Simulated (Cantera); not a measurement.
What does this Cantera script print?

```python
import numpy as np
import cantera as ct

gas_names = """
    C CCL CCL2 CCL3 CCL4 C2 C2CL2 C2CL4 C2CL6 C3 C4 C5 CL CL2
""".split()
cond_names = """
    C(gr)
""".split()


def load(file, names, dense=False):
    # The tables refer to 1 bar. Condensed volumes are neglected.
    table = {s.name: s for s in ct.Species.list_from_file(file)}
    out = []
    for n in names:
        d = dict(table[n].input_data)
        d["thermo"] = dict(d["thermo"], **{"reference-pressure": 1e5})
        if dense:
            d["equation-of-state"] = {"model": "constant-volume", "density": "1e6 g/cm^3"}
        out.append(ct.Species.from_dict(d))
    return out


gas = ct.Solution(thermo="ideal-gas", species=load("nasa_gas.yaml", gas_names))
cond = {s.name: ct.Solution(thermo="fixed-stoichiometry", species=[s], name=s.name)
        for s in load("nasa_condensed.yaml", cond_names, dense=True)}
atoms = {
    'CCl4': {'C': 1, 'CL': 4},
}
top_T = {'C(gr)': 4500}  # K; cautious upper limits of use, not melting points


def equilibrate(T, P, feed):
    n = {}
    for name, mol in feed.items():
        for a, k in atoms[name].items():
            n[a] = n.get(a, 0.0) + k * mol
    gas.TPX = T, P, n
    mass = sum(n.values()) * gas.mean_molecular_weight
    gas.equilibrate("TP")
    valid = [c for c in cond.values() if c.min_temp <= T <= top_T.get(c.name, c.max_temp)]
    mix = ct.Mixture([(gas, mass / gas.mean_molecular_weight)] + [(c, 0.0) for c in valid])
    mix.T, mix.P = T, P
    mix.equilibrate("TP", solver="vcs", rtol=1e-11, max_steps=5000)
    return mix


results = []
feed = {'CCl4': 1}  # mol
P = 32  # Pa
for T in [2150, 2300, 2450, 2600, 2750, 2900, 3050]:
    mix = equilibrate(T, P, feed)
    results.append((T, P, feed, dict(zip(mix.species_names, mix.species_moles))))

top = {s: max(r[3][s] / sum(r[3][g] for g in gas_names) for r in results) for s in gas_names}
cols = sorted((s for s in top if top[s] > 0.0001), key=lambda s: -top[s])[:6]
seen = [c for c in cond_names if any(r[3].get(c, 0) > 1e-12 for r in results)]
print("log10 of partial pressures in bar; condensed amounts in mol")
print(f"{'T/K':>10s}" + "".join(f"{s[:9]:>10s}" for s in cols + seen))
for T, P, feed, n in results:
    ng = sum(n[g] for g in gas_names)
    print(f"{T:10.4g}" + "".join(f"{np.log10(max(n[s] / ng * P / 1e5, 1e-99)):10.3f}" for s in cols)
          + "".join(f"{n.get(c, 0):10.4g}" for c in seen))
```

It prints:

```
log10 of partial pressures in bar; condensed amounts in mol
       T/K        CL         C        C3        C2        C5       CL2     C(gr)
      2150    -3.495    -9.211    -9.067   -10.130   -12.361    -7.190         1
      2300    -3.495    -8.078    -7.777    -8.828   -10.713    -7.594    0.9992
      2450    -3.495    -7.083    -6.649    -7.688    -9.271    -7.950      0.99
      2600    -3.499    -6.205    -5.655    -6.682    -7.999    -8.273    0.9023
      2750    -3.526    -5.423    -4.773    -5.787    -6.869    -8.608    0.2144
      2900    -3.541    -4.975    -4.741    -5.491    -7.119    -8.889         0
      3050    -3.553    -4.633    -4.902    -5.350    -7.658    -9.142         0
```

These are equilibrium values from Cantera (NASA tables, ideal gas, pure condensed phases), not measurements of a reactor. The tables' values for CCl are old estimates; treat these amounts as uncertain.
